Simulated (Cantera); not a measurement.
A perfectly stirred reactor is fed with C2H6 : O2 : N2 = 1 : 3.18 : 12 (molar parts), equivalence ratio 1.1, at 750000 Pa; it is adiabatic with a 600 K inlet, and is followed from long to short residence time, starting on the burning branch (τ in s: 0.027, 0.016, 0.0099, 0.006, 0.0036, 0.0022, 0.0013, 0.0008, 0.00049, 0.00029, 0.00018, 0.00011, 6.5e-05).

Cantera simulation using GRI-Mech 3.0 (53 species, 325 reactions); the numbers are that mechanism's predictions, not measurements.

Task: Predict: blow-out, bracketed by the residence times tried; x(C2H6) at τ = 27.0 ms; x(O2) at τ = 27.0 ms; x(CH3) at τ = 27.0 ms; x(CO) at τ = 27.0 ms; x(CH2CO) at τ = 27.0 ms; x(C2H6) at τ = 1.30 ms; x(O2) at τ = 1.30 ms; x(CH3) at τ = 1.30 ms; x(CO) at τ = 1.30 ms; x(CH2CO) at τ = 1.30 ms.

Result: 
| Quantity | Value |
|---|---|
| blow-out, bracketed by the residence times tried | burning at 65.0 µs, the shortest tried |
| x(C2H6) at τ = 27.0 ms | 1.03e-7 |
| x(O2) at τ = 27.0 ms | 0.00107 |
| x(CH3) at τ = 27.0 ms | 1.73e-6 |
| x(CO) at τ = 27.0 ms | 0.0318 |
| x(CH2CO) at τ = 27.0 ms | 4.72e-8 |
| x(C2H6) at τ = 1.30 ms | 1.93e-6 |
| x(O2) at τ = 1.30 ms | 0.00299 |
| x(CH3) at τ = 1.30 ms | 1.59e-5 |
| x(CO) at τ = 1.30 ms | 0.0345 |
| x(CH2CO) at τ = 1.30 ms | 9.06e-7 |
